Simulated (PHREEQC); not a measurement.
Model water analysis in mmol/kgw, 25 °C, pH 6.41:

```tsv
constituent	mmol/kgw
Na	53.6
K	1.15
Ca	4.52
Mg	19.2
Cl	77.5
S(6)	13.1
Alkalinity (meq/kgw)	0.0316
Ba	0.02
B	0.0167
```

Cl is adjusted to close the charge balance.
Valence states are taken as typed.

Computed with PHREEQC (Pitzer model, pitzer.dat).

Each row changes one thing in this solution. No solid was allowed to form.

| case | ionic strength (mol/kgw) | CO2 (mol/kgw) | HSO4- (mol/kgw) | MgOH+ (mol/kgw) | MgCO3 (mol/kgw) | CO3-2 (mol/kgw) | SI of Gypsum (CaSO4:2H2O) | SI of Barite (BaSO4) |
|---|---|---|---|---|---|---|---|---|
| as made | 0.139 | 2.09e-5 | 1.50e-7 | 3.00e-8 | 1.57e-8 | 1.18e-8 | -0.78 | +2.12 |
| temperature from 25 to 85 °C at the same typed pH | 0.139 | … | 7.49e-7 | 2.02e-6 | … | 1.85e-8 | -0.74 | +1.62 |
| pH from 6.41 to 6.11 at the same alkalinity | 0.139 | 4.27e-5 | … | 1.51e-8 | … | … | -0.78 | +2.12 |
| Ba from 0.02 to 0.06 mmol/kgw | 0.139 | 2.09e-5 | 1.50e-7 | 3.00e-8 | 1.57e-8 | 1.18e-8 | -0.78 | +2.60 |

Task: Fill in the missing entries.

Result: 
- temperature from 25 to 85 °C at the same typed pH, CO2 (mol/kgw): 1.81e-5
- temperature from 25 to 85 °C at the same typed pH, MgCO3 (mol/kgw): 4.39e-8
- pH from 6.41 to 6.11 at the same alkalinity, HSO4- (mol/kgw): 2.98e-7
- pH from 6.41 to 6.11 at the same alkalinity, MgCO3 (mol/kgw): 8.06e-9
- pH from 6.41 to 6.11 at the same alkalinity, CO3-2 (mol/kgw): 6.03e-9

Complexes and solids missing from the database can't appear. Some of these states are supersaturated (in Barite, for instance). Away from 25 °C the constants follow the database's enthalpies or fits; those with neither stay at their 25 °C values.
